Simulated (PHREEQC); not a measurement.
## Reverse-osmosis permeate (model solution)

Model water analysis in mmol/kgw, 25 °C, pH 5.98, pe -0.1: Na 0.0525; K 0.166; Ca 0.121; Mg 0.0469; Cl 0.117; S(6) 0.171; Alkalinity (meq/kgw) 0.125; Ba 0.00408.

Valence states are taken as typed.

Model: ion-association model, phreeqc.dat, run in PHREEQC.

No solid was allowed to form.

Problem. Predict the charge-balance error.

Solution. charge-balance error -1.9 %.

Problem. In which forms is Ba present?

Solution. Ba+2 94 %, BaSO4 6.0 % of the Ba.

The solution is supersaturated, for example in Barite, so a real one may precipitate; this is no full list.
